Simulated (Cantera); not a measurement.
Source: NASA polynomial tables (part measured, part estimated), evaluated in Cantera. Values are per mole of reaction as written; species without (g) are pure solids or liquids, kept so even where they would boil at 1 bar.

CrO3(g) + 7 N(g) = CrN + 3 N2O(g), with ΔH° = -2888.4 kJ and ΔS° = -642.3 J/K at 300 K.

Question: How far is the shortcut ΔG° ≈ ΔH°(300 K) − T·ΔS°(300 K) from the full temperature-dependent value at 1523, 1548, 1573, 1598, 1623, 1648, 1673, 1698, 1723, 1748 K?

Answer: 
```tsv
T (K)	shortcut (kJ)	full (kJ)	difference (kJ)	difference in log10 K
1523	-1910.2	-1881.5	-28.7	0.99
1548	-1894.2	-1864.7	-29.4	0.99
1573	-1878.1	-1848.0	-30.1	1.00
1598	-1862.1	-1831.2	-30.8	1.01
1623	-1846.0	-1814.5	-31.5	1.01
1648	-1829.9	-1797.8	-32.2	1.02
1673	-1813.9	-1781.0	-32.9	1.03
1698	-1797.8	-1764.3	-33.5	1.03
1723	-1781.8	-1747.6	-34.2	1.04
1748	-1765.7	-1730.9	-34.9	1.04
```
The shortcut ignores the heat-capacity change of the reaction.
